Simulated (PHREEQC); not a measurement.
0.044 g of hydrous ferric oxide (600 m²/g; 0.2 weak and 0.005 strong sites per Fe, Dzombak-Morel constants, diffuse double layer) in 1 kg of water with 0.05 mol/kgw of an inert sodium salt and 0.00014 mol/kgw BaCl2 and 0.00022 mol/kgw CdCl2, at 25 °C; the pH is set by adding NaOH or the inert anion's acid. Oxygen is held at 0.21 atm. CO2 from the air is kept out. Precipitation was switched off in this run.

Computed with PHREEQC (ion-association model, wateq4f.dat).

| pH | Ba sorbed (%) | Cd sorbed (%) | surface charge σ (C/m²) | surface potential ψ (mV) |
|---|---|---|---|---|
| 4 | 0.0 | 0.0 | 0.295 | 159 |
| 4.75 | 0.0 | 0.0 | 0.210 | 142 |
| 5.5 | 0.0 | 0.4 | 0.132 | 118 |
| 5.88 | 0.0 | 0.8 | 0.100 | 105 |
| 6.62 | 0.0 | 1.9 | 0.055 | 76 |
| 7.38 | 0.0 | 9.0 | 0.036 | 57 |
| 8.12 | 0.0 | 19.0 | 0.033 | 54 |
| 8.5 | 0.0 | 22.1 | 0.033 | 54 |
| 9.25 | 0.0 | 24.4 | 0.032 | 53 |
| 10 | 0.0 | 24.6 | 0.028 | 47 |

Along this series the solution becomes supersaturated in solids that the run did not let form, among them Cd(OH)2. Species that the database lacks are ignored.
